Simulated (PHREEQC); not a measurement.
PHREEQC input (ion-association model, wateq4f.dat):

```
SOLUTION 1
  temp 60
  units mmol/kgw
  pH 7 charge
  K 10.5
  Al 1.75
  Na 10.85
  C(4) 4.55
END
```

Output:

```
Initial solution 1.

-----------------------------Solution composition------------------------------

	Elements           Molality       Moles

	Al                1.750e-03   1.750e-03
	C(4)              4.550e-03   4.550e-03
	K                 1.050e-02   1.050e-02
	Na                1.085e-02   1.085e-02

----------------------------Description of solution----------------------------

                                       pH  =  10.994      Charge balance
                                       pe  =   4.000
                        Activity of water  =   0.999
                 Ionic strength (mol/kgw)  =   2.290e-02
                       Mass of water (kg)  =   1.000e+00
                 Total alkalinity (eq/kg)  =   2.660e-02
                       Total CO2 (mol/kg)  =   4.550e-03
                       Temperature (°C)  =  60.00
                  Electrical balance (eq)  =  -2.663e-12
 Percent error, 100*(Cat-|An|)/(Cat+|An|)  =  -0.00
                               Iterations  =  10
                                  Total H  = 1.110305e+02
                                  Total O  = 5.553763e+01

----------------------------Distribution of species----------------------------

                                               Log       Log       Log    mole V
   Species          Molality    Activity  Molality  Activity     Gamma  cm³/mol

   OH-             1.076e-02   9.158e-03    -1.968    -2.038    -0.070     (0)
   H+              1.154e-11   1.013e-11   -10.938   -10.994    -0.057      0.00
   H2O             5.551e+01   9.994e-01     1.744    -0.000     0.000     18.32
Al            1.750e-03
   Al(OH)4-        1.750e-03   1.499e-03    -2.757    -2.824    -0.067     (0)
   Al(OH)3         3.692e-09   3.712e-09    -8.433    -8.430     0.002     (0)
   Al(OH)2+        3.906e-14   3.364e-14   -13.408   -13.473    -0.065     (0)
   AlOH+2          6.577e-21   3.619e-21   -20.182   -20.441    -0.260     (0)
   Al+3            1.433e-27   4.420e-28   -26.844   -27.355    -0.511     (0)
C(4)          4.550e-03
   CO3-2           2.917e-03   1.605e-03    -2.535    -2.795    -0.260     (0)
   NaCO3-          1.369e-03   1.179e-03    -2.864    -2.929    -0.065     (0)
   HCO3-           2.629e-04   2.264e-04    -3.580    -3.645    -0.065     (0)
   NaHCO3          1.029e-06   1.035e-06    -5.988    -5.985     0.002     (0)
   CO2             4.454e-09   4.478e-09    -8.351    -8.349     0.002     (0)
H(0)          1.058e-33
   H2              5.290e-34   5.318e-34   -33.277   -33.274     0.002     (0)
K             1.050e-02
   K+              1.050e-02   8.940e-03    -1.979    -2.049    -0.070     (0)
Na            1.085e-02
   Na+             9.480e-03   8.125e-03    -2.023    -2.090    -0.067     (0)
   NaCO3-          1.369e-03   1.179e-03    -2.864    -2.929    -0.065     (0)
   NaHCO3          1.029e-06   1.035e-06    -5.988    -5.985     0.002     (0)
O(0)          3.762e-16
   O2              1.881e-16   1.891e-16   -15.726   -15.723     0.002     (0)

------------------------------Saturation indices-------------------------------

  Phase               SI** log IAP   log K(333 K,   1 atm)

  Al(OH)3(a)       -3.13      5.63    8.76  Al(OH)3
  Boehmite         -0.79      5.63    6.41  AlOOH
  CO2(g)           -6.56     -8.35   -1.78  CO2
  Diaspore          0.65      5.63    4.98  AlOOH
  Gibbsite         -0.73      5.63    6.35  Al(OH)3
  H2(g)           -29.99    -33.27   -3.29  H2
  H2O(g)           -0.70     -0.00    0.70  H2O
  Nahcolite        -5.47     -5.74   -0.26  NaHCO3
  Natron           -6.88     -6.98   -0.10  Na2CO3:10H2O
  O2(g)           -12.66    -15.72   -3.06  O2
  Thermonatrite    -6.88     -6.98   -0.09  Na2CO3:H2O
  Trona           -10.53    -12.71   -2.18  NaHCO3:Na2CO3:2H2O

**For a gas, SI = log10(fugacity). Fugacity = pressure * phi / 1 atm.
  For ideal gases, phi = 1.
```

No solid was allowed to form. At this temperature some constants are extrapolated from 25 °C, and those without enthalpy data are left unchanged. Rows of some solids may be left out of the saturation table. The pe isn't typed and stays at its default of 4, so the indices of metals, sulfur and redox gases mean little. Solids whose constants lack an enthalpy keep their 25 °C log K in the table.
